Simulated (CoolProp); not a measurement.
A single-stage vapour-compression cycle with the fluid: evaporating at 224.15 K (dew point), condensing at 286.15 K (bubble point), superheat 0 K, subcooling 2 K, compressor efficiency 0.6, no pressure losses. The same conditions are run with several fluids, on thermodynamics alone (safety and materials aside).

Model: reference Helmholtz-energy equation of state of each fluid (R125: Lemmon 2005; R115: Lemmon 2016; 1-butene: Lemmon 2005; ethane: Bücker 2006; R134a: Tillner-Roth 1994; R227EA: Lemmon 2016), in CoolProp.

### Question
Rank R125, R115, 1-butene, ethane, R134a, R227EA by cooling COP, highest first.

### Answer
1-butene (1.75), R134a (1.68), R227EA (1.51), R125 (1.50), R115 (1.47), ethane (1.36)

```tsv
fluid	pressure ratio	discharge temperature (K)	refrigerating effect (kJ/kg)	volumetric capacity (kJ/m³)
R125	10.2	318.2	92.9	604
R115	10.2	304.1	70.2	384
1-butene	15.4	345.0	303	122
ethane	5.65	346.6	241	2510
R134a	14.7	342.9	153	267
R227EA	16.1	301.7	80.3	143
```
